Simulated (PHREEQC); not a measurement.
A PHREEQC input (ion-association model, wateq4f.dat):

```
SOLUTION 1
  temp 25
  units mgL
  pH 7.24
  pe 9.4
  Na 12.2
  K 50.7
  Ca 96.4
  Mg 8.89
  Cl 58.8
  S(6) 161 as SO4
  Alkalinity 135 as HCO3
  Sr 0.946
  B 0.582
  Li 0.0244
  Ba 2.56
  Cu(2) 4.12
END
USE solution 1
EQUILIBRIUM_PHASES 1
  Gypsum 0 0
  Celestite 0 0
  CO2(g) -2 10
END
```

It stops with these messages:

```
ERROR: Calculations terminating due to input errors.
```

The fault: a unit that the program doesn't know. The line should read `units mg/L` where the input has `units mgL`. With the mend the run ends at pH 7.09 and ionic strength 0.0104 mol/kgw.
